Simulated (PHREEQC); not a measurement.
Part of a PHREEQC output (ion-association model, wateq4f.dat) (species under 1e-09 mol/kgw left out):

```
Initial solution 1.

-----------------------------Solution composition------------------------------

	Elements           Molality       Moles

	B                 3.000e-02   3.000e-02
	Cu(2)             1.500e-02   1.500e-02
	F                 1.200e-01   1.200e-01

----------------------------Description of solution----------------------------

                                       pH  =   2.818      Charge balance
                                       pe  =   4.000
                        Activity of water  =   0.999
                 Ionic strength (mol/kgw)  =   4.608e-02
                       Mass of water (kg)  =   1.000e+00
                 Total alkalinity (eq/kg)  =  -9.000e-02
                       Temperature (°C)  =  25.00
                  Electrical balance (eq)  =  -2.878e-13
 Percent error, 100*(Cat-|An|)/(Cat+|An|)  =  -0.00
                               Iterations  =   8
                                  Total H  = 1.110263e+02
                                  Total O  = 5.551315e+01

----------------------------Distribution of species----------------------------

                                               Log       Log       Log    mole V
   Species          Molality    Activity  Molality  Activity     Gamma  cm³/mol

   H+              1.776e-03   1.522e-03    -2.751    -2.818    -0.067      0.00
   H2O             5.551e+01   9.991e-01     1.744    -0.000     0.000     18.07
B             3.000e-02
   BF4-            2.624e-02   2.117e-02    -1.581    -1.674    -0.093     (0)
   BF3OH-          1.919e-03   1.549e-03    -2.717    -2.810    -0.093     (0)
   H3BO3           1.322e-03   1.336e-03    -2.879    -2.874     0.005     (0)
   BF2(OH)2-       5.217e-04   4.211e-04    -3.283    -3.376    -0.093     (0)
   BF(OH)3-        1.451e-06   1.171e-06    -5.838    -5.931    -0.093     (0)
Cu(2)         1.500e-02
   Cu+2            1.465e-02   7.213e-03    -1.834    -2.142    -0.308     (0)
   CuF+            3.500e-04   2.891e-04    -3.456    -3.539    -0.083     (0)
   CuOH+           5.763e-08   4.734e-08    -7.239    -7.325    -0.085     (0)
   Cu2(OH)2+2      2.108e-09   9.807e-10    -8.676    -9.008    -0.332     (0)
F             1.200e-01
   BF4-            2.624e-02   2.117e-02    -1.581    -1.674    -0.093     (0)
   HF              4.974e-03   5.027e-03    -2.303    -2.299     0.005     (0)
   F-              2.696e-03   2.202e-03    -2.569    -2.657    -0.088     (0)
   BF3OH-          1.919e-03   1.549e-03    -2.717    -2.810    -0.093     (0)
   BF2(OH)2-       5.217e-04   4.211e-04    -3.283    -3.376    -0.093     (0)
   CuF+            3.500e-04   2.891e-04    -3.456    -3.539    -0.083     (0)
   H2F2            6.517e-05   6.586e-05    -4.186    -4.181     0.005     (0)
   HF2-            5.200e-05   4.248e-05    -4.284    -4.372    -0.088     (0)
   BF(OH)3-        1.451e-06   1.171e-06    -5.838    -5.931    -0.093     (0)

------------------------------Saturation indices-------------------------------

  Phase               SI** log IAP   log K(298 K,   1 atm)

  Cu(OH)2          -5.15      3.49    8.64  Cu(OH)2
  CuF2             -6.84     -7.46   -0.62  CuF2
  CuF2:2H2O        -2.91     -7.46   -4.55  CuF2:2H2O
  H2(g)           -13.64    -16.79   -3.15  H2
  H2O(g)           -1.51     -0.00    1.51  H2O
  O2(g)           -55.92    -58.81   -2.89  O2
  Tenorite         -4.13      3.49    7.62  CuO

**For a gas, SI = log10(fugacity). Fugacity = pressure * phi / 1 atm.
  For ideal gases, phi = 1.
```

**Question.** What share of the Cu does its main species hold, and what mean charge does dissolved Cu carry?

**Answer.** Cu+2 holds 98 % of the Cu; over all its species the charge per Cu is 1.98.

No solid was allowed to form. Species that the database lacks are ignored. Real BF4- forms and hydrolyses slowly; the run takes it at equilibrium. Rows of some solids may be left out of the saturation table. The pe isn't typed and stays at its default of 4, so the indices of metals, sulfur and redox gases mean little.
